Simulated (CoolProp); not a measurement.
A single-stage vapour-compression cycle with the fluid: evaporating at 322.15 K (dew point), condensing at 362.15 K (bubble point), superheat 2 K, subcooling 0 K, compressor efficiency 0.8, no pressure losses. The same conditions are run with several fluids, on thermodynamics alone (safety and materials aside).

Computed with CoolProp (reference Helmholtz-energy equation of state of each fluid (R114: Platzer 1990; hexamethyldisiloxane (MM): Thol 2016; R1234ze(E): Thol 2016; cyclopentane: Gedanitz 2015; CF3OCH3 (HFE-143m): Akasaka 2012; cyclopropane: Polt 1992)). The equations of Platzer and Polt are older, rougher fits.

Rank R114, hexamethyldisiloxane (MM), R1234ze(E), cyclopentane, CF3OCH3 (HFE-143m), cyclopropane by cooling COP, highest first.

cyclopentane (5.61), hexamethyldisiloxane (MM) (4.93), cyclopropane (4.80), R114 (4.74), R1234ze(E) (4.10), CF3OCH3 (HFE-143m) (3.97)

```json
[
 {"fluid": "R114", "pressure ratio": "2.60", "discharge temperature (K)": "362.2", "refrigerating effect (kJ/kg)": "76.2", "volumetric capacity (kJ/m³)": "2370"},
 {"fluid": "hexamethyldisiloxane (MM)", "pressure ratio": "4.25", "discharge temperature (K)": "362.1", "refrigerating effect (kJ/kg)": "140", "volumetric capacity (kJ/m³)": "145"},
 {"fluid": "R1234ze(E)", "pressure ratio": "2.49", "discharge temperature (K)": "367.3", "refrigerating effect (kJ/kg)": "83.8", "volumetric capacity (kJ/m³)": "4310"},
 {"fluid": "cyclopentane", "pressure ratio": "3.17", "discharge temperature (K)": "367.4", "refrigerating effect (kJ/kg)": "310", "volumetric capacity (kJ/m³)": "840"},
 {"fluid": "CF3OCH3 (HFE-143m)", "pressure ratio": "2.43", "discharge temperature (K)": "369.0", "refrigerating effect (kJ/kg)": "86.1", "volumetric capacity (kJ/m³)": "4560"},
 {"fluid": "cyclopropane", "pressure ratio": "2.28", "discharge temperature (K)": "376.2", "refrigerating effect (kJ/kg)": "258", "volumetric capacity (kJ/m³)": "6530"}
]
```

The compression ends wet for: R114; hexamethyldisiloxane (MM).
